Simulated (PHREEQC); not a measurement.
Part of a PHREEQC output (ion-association model, phreeqc.dat) (species under 1e-09 mol/kgw left out):

```
Initial solution 1.

-----------------------------Solution composition------------------------------

	Elements           Molality       Moles

	K                 1.000e-01   1.000e-01
	Na                2.300e-02   2.300e-02
	S(6)              2.300e-02   2.300e-02

----------------------------Description of solution----------------------------

                                       pH  =  12.751      Charge balance
                                       pe  =   4.000
    Specific Conductance (µS/cm,  25°C)  = 21132
                        Density (g/cm³)  =   1.00395
                               Volume (L)  =   1.00399
                        Activity of water  =   0.996
                 Ionic strength (mol/kgw)  =   1.366e-01
                       Mass of water (kg)  =   1.000e+00
                 Total alkalinity (eq/kg)  =   7.700e-02
                       Temperature (°C)  =  25.00
                  Electrical balance (eq)  =  -4.084e-10
 Percent error, 100*(Cat-|An|)/(Cat+|An|)  =  -0.00
                               Iterations  =   8
                                  Total H  = 1.110894e+02
                                  Total O  = 5.567522e+01

----------------------------Distribution of species----------------------------

                                               Log       Log       Log    mole V
   Species          Molality    Activity  Molality  Activity     Gamma  cm³/mol

   OH-             7.700e-02   5.678e-02    -1.114    -1.246    -0.132     -3.64
   H2O             5.551e+01   9.963e-01     1.744    -0.002     0.000     18.07
K             1.000e-01
   K+              9.601e-02   7.113e-02    -1.018    -1.148    -0.130      9.28
   KSO4-           3.990e-03   3.070e-03    -2.399    -2.513    -0.114     34.42
Na            2.300e-02
   Na+             2.231e-02   1.713e-02    -1.651    -1.766    -0.115     -1.03
   NaSO4-          6.854e-04   5.273e-04    -3.164    -3.278    -0.114     16.82
S(6)          2.300e-02
   SO4-2           1.832e-02   6.142e-03    -1.737    -2.212    -0.475     15.79
   KSO4-           3.990e-03   3.070e-03    -2.399    -2.513    -0.114     34.42
   NaSO4-          6.854e-04   5.273e-04    -3.164    -3.278    -0.114     16.82

------------------------------Saturation indices-------------------------------

  Phase               SI** log IAP   log K(298 K,   1 atm)

  H2(g)           -33.55    -36.65   -3.10  H2
  H2O(g)           -1.50     -0.00    1.50  H2O
  O2(g)           -16.19    -19.08   -2.89  O2

**For a gas, SI = log10(fugacity). Fugacity = pressure * phi / 1 atm.
  For ideal gases, phi = 1.
```

Task: What share of the K does its main species hold, and what mean charge does dissolved K carry?

Result: K+ holds 96 % of the K; over all its species the charge per K is 0.92.

This is a speciation only: nothing precipitates in the calculation. Species that the database lacks are ignored. Rows of some solids may be left out of the saturation table. The pe isn't typed and stays at its default of 4, so the indices of metals, sulfur and redox gases mean little.
